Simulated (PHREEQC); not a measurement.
0.38 mol of Pyrite (FeS2) reacts with 1 kg of water holding 0.58 mmol/kgw NaOH and 0.37 mmol/kgw H2SO4 at 25 °C by the database's rate law, with log area -0.2 (m² per mol), exponents 0.67, 0.5 (O2) and -0.11 (H+). Oxygen is held at 0.21 atm. The system is closed to CO2. No other solid was allowed to form.

All values are PHREEQC results (ion-association model, phreeqc.dat), not measurements.

### Question
Predict pH at time (s) = 3120000, 6250000, 3.44e7, 4.06e7.

### Answer
| time (s) | pH |
|---|---|
| 3120000 | 3.31 |
| 6250000 | 3.14 |
| 3.44e7 | 2.72 |
| 4.06e7 | 2.68 |

Along this series the solution becomes supersaturated in solids that the run did not let form, among them Goethite.
